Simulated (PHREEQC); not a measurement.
PHREEQC input (ion-association model, phreeqc.dat):

```
SOLUTION 1
  temp 20
  units mol/kgw
  pH 7 charge
  S(-2) 0.058
  Na 0.116
END
```

Output:

```
Initial solution 1.

-----------------------------Solution composition------------------------------

	Elements           Molality       Moles

	Na                1.160e-01   1.160e-01
	S(-2)             5.800e-02   5.800e-02

----------------------------Description of solution----------------------------

                                       pH  =  12.570      Charge balance
                                       pe  =   4.000
    Specific Conductance (µS/cm,  20°C)  = 12259
                        Density (g/cm³)  =   1.00291
                               Volume (L)  =   1.00223
                        Activity of water  =   0.996
                 Ionic strength (mol/kgw)  =   1.396e-01
                       Mass of water (kg)  =   1.000e+00
                 Total alkalinity (eq/kg)  =   1.160e-01
                       Temperature (°C)  =  20.00
                  Electrical balance (eq)  =  -1.541e-10
 Percent error, 100*(Cat-|An|)/(Cat+|An|)  =  -0.00
                               Iterations  =   8
                                  Total H  = 1.110812e+02
                                  Total O  = 5.554059e+01

----------------------------Distribution of species----------------------------

                                               Log       Log       Log    mole V
   Species          Molality    Activity  Molality  Activity     Gamma  cm³/mol

   OH-             3.437e-02   2.534e-02    -1.464    -1.596    -0.132     -3.87
   H+              3.311e-13   2.691e-13   -12.480   -12.570    -0.090      0.00
   H2O             5.551e+01   9.965e-01     1.744    -0.002     0.000     18.05
H(0)          1.045e-36
   H2              5.224e-37   5.395e-37   -36.282   -36.268     0.014     28.61
Na            1.160e-01
   Na+             1.160e-01   8.910e-02    -0.936    -1.050    -0.115     -1.29
   NaOH            2.187e-13   2.258e-13   -12.660   -12.646     0.014     (0)
O(0)          6.293e-22
   O2              3.147e-22   3.249e-22   -21.502   -21.488     0.014     29.98
S(-2)         5.800e-02
   HS-             3.437e-02   2.534e-02    -1.464    -1.596    -0.132     20.66
   S-2             2.363e-02   8.028e-03    -1.627    -2.095    -0.469     (0)
   H2S             6.759e-08   6.980e-08    -7.170    -7.156     0.014     37.14

------------------------------Saturation indices-------------------------------

  Phase               SI** log IAP   log K(293 K,   1 atm)

  H2(g)           -33.18    -36.27   -3.09  H2
  H2O(g)           -1.64     -0.00    1.63  H2O
  H2S(g)           -6.16    -14.17   -8.00  H2S
  O2(g)           -18.63    -21.49   -2.85  O2
  Sulfur           20.98     25.98    5.00  S

**For a gas, SI = log10(fugacity). Fugacity = pressure * phi / 1 atm.
  For ideal gases, phi = 1.
```

This is a speciation only: nothing precipitates in the calculation. Species that the database lacks are ignored. With this much S-2 the pH rests on the database's HS-/S-2 constant; if that pK is higher, the solution is more alkaline. The database's pK near 12.9 for HS-/S-2 is now thought far too low, so its S-2 is overstated. Rows of some solids may be left out of the saturation table. The pe isn't typed and stays at its default of 4, so the indices of metals, sulfur and redox gases mean little. The printed density leaves out species that have no molar volume in the database.
